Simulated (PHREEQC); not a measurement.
Part of a PHREEQC output (ion-association model, phreeqc.dat) (species under 1e-09 mol/kgw left out):

```
Initial solution 1.

-----------------------------Solution composition------------------------------

	Elements           Molality       Moles

	Ca                4.270e-03   4.270e-03
	Cl                9.450e-03   9.450e-03
	Cu(2)             1.680e-05   1.680e-05
	Fe(3)             1.230e-04   1.230e-04
	K                 1.050e-03   1.050e-03
	Mg                2.340e-03   2.340e-03
	Na                6.890e-02   6.890e-02
	S(6)              4.770e-02   4.770e-02

----------------------------Description of solution----------------------------

                                       pH  =   1.990
                                       pe  =  10.800
    Specific Conductance (µS/cm,  25°C)  = 10944
                        Density (g/cm³)  =   1.00274
                               Volume (L)  =   1.00405
                        Activity of water  =   0.998
                 Ionic strength (mol/kgw)  =   1.168e-01
                       Mass of water (kg)  =   1.000e+00
                 Total alkalinity (eq/kg)  =  -2.582e-02
                       Temperature (°C)  =  25.00
                  Electrical balance (eq)  =   4.299e-03
 Percent error, 100*(Cat-|An|)/(Cat+|An|)  =   2.54
                               Iterations  =   7
                                  Total H  = 1.110380e+02
                                  Total O  = 5.569702e+01

----------------------------Distribution of species----------------------------

                                               Log       Log       Log    mole V
   Species          Molality    Activity  Molality  Activity     Gamma  cm³/mol

   H+              1.249e-02   1.023e-02    -1.903    -1.990    -0.087      0.00
   H2O             5.551e+01   9.976e-01     1.744    -0.001     0.000     18.07
Ca            4.270e-03
   Ca+2            2.500e-03   9.346e-04    -2.602    -3.029    -0.427    -17.39
   CaSO4           1.625e-03   1.669e-03    -2.789    -2.778     0.012      7.50
   CaHSO4+         1.453e-04   1.123e-04    -3.838    -3.950    -0.112     (0)
Cl            9.450e-03
   Cl-             9.450e-03   7.137e-03    -2.025    -2.146    -0.122     18.36
   FeCl+2          3.890e-07   1.391e-07    -6.410    -6.857    -0.447     (0)
   CuCl+           9.192e-08   6.968e-08    -7.037    -7.157    -0.120      0.98
   FeCl2+          5.734e-09   4.434e-09    -8.242    -8.353    -0.112     (0)
Cu(2)         1.680e-05
   Cu+2            9.467e-06   3.627e-06    -5.024    -5.440    -0.417    -25.91
   CuSO4           7.240e-06   7.438e-06    -5.140    -5.129     0.012     13.09
   CuCl+           9.192e-08   6.968e-08    -7.037    -7.157    -0.120      0.98
Fe(3)         1.230e-04
   FeSO4+          9.189e-05   7.106e-05    -4.037    -4.148    -0.112     (0)
   Fe(SO4)2-       2.021e-05   1.561e-05    -4.694    -4.807    -0.112     (0)
   FeHSO4+2        5.465e-06   1.947e-06    -5.262    -5.711    -0.448     (0)
   Fe+3            3.892e-06   6.453e-07    -5.410    -6.190    -0.780     (0)
   FeOH+2          1.136e-06   4.062e-07    -5.945    -6.391    -0.447     (0)
   FeCl+2          3.890e-07   1.391e-07    -6.410    -6.857    -0.447     (0)
   Fe(OH)2+        1.683e-08   1.311e-08    -7.774    -7.882    -0.109     (0)
   FeCl2+          5.734e-09   4.434e-09    -8.242    -8.353    -0.112     (0)
K             1.050e-03
   K+              9.830e-04   7.398e-04    -3.007    -3.131    -0.123      9.26
   KSO4-           6.703e-05   5.221e-05    -4.174    -4.282    -0.109     34.40
Mg            2.340e-03
   Mg+2            1.234e-03   4.826e-04    -2.909    -3.316    -0.408    -21.09
   MgSO4           1.106e-03   1.136e-03    -2.956    -2.945     0.012      5.84
Na            6.890e-02
   Na+             6.561e-02   5.093e-02    -1.183    -1.293    -0.110     -1.06
   NaSO4-          3.291e-03   2.564e-03    -2.483    -2.591    -0.109     16.55
S(6)          4.770e-02
   SO4-2           2.839e-02   1.004e-02    -1.547    -1.998    -0.451     15.68
   HSO4-           1.293e-02   9.992e-03    -1.888    -2.000    -0.112     40.56
   NaSO4-          3.291e-03   2.564e-03    -2.483    -2.591    -0.109     16.55
   CaSO4           1.625e-03   1.669e-03    -2.789    -2.778     0.012      7.50
   MgSO4           1.106e-03   1.136e-03    -2.956    -2.945     0.012      5.84
   CaHSO4+         1.453e-04   1.123e-04    -3.838    -3.950    -0.112     (0)
   FeSO4+          9.189e-05   7.106e-05    -4.037    -4.148    -0.112     (0)
   KSO4-           6.703e-05   5.221e-05    -4.174    -4.282    -0.109     34.40
   Fe(SO4)2-       2.021e-05   1.561e-05    -4.694    -4.807    -0.112     (0)
   CuSO4           7.240e-06   7.438e-06    -5.140    -5.129     0.012     13.09
   FeHSO4+2        5.465e-06   1.947e-06    -5.262    -5.711    -0.448     (0)

------------------------------Saturation indices-------------------------------

  Phase               SI** log IAP   log K(298 K,   1 atm)

  Fe(OH)3(a)       -5.11     -0.22    4.89  Fe(OH)3
  Goethite          0.78     -0.22   -1.00  FeOOH
  Gypsum           -0.45     -5.03   -4.58  CaSO4:2H2O
  H2(g)           -25.63    -28.73   -3.10  H2
  H2O(g)           -1.50     -0.00    1.50  H2O
  Halite           -5.01     -3.44    1.57  NaCl
  Hematite          3.56     -0.44   -4.01  Fe2O3
  Jarosite-K       -4.55    -13.76   -9.21  KFe3(SO4)2(OH)6
  O2(g)           -32.03    -34.92   -2.89  O2
  Sylvite          -6.18     -5.28    0.90  KCl

**For a gas, SI = log10(fugacity). Fugacity = pressure * phi / 1 atm.
  For ideal gases, phi = 1.
```

**Question.** What share of the S does its main species hold, and what mean charge does dissolved S carry?

**Answer.** SO4-2 holds 60 % of the S; over all its species the charge per S is -1.53.

This is a speciation only: nothing precipitates in the calculation. Saturation is exceeded, for instance for Hematite (slow to form), Goethite (slow to form); the values hold only as long as no solid forms. Rows of some solids may be left out of the saturation table.
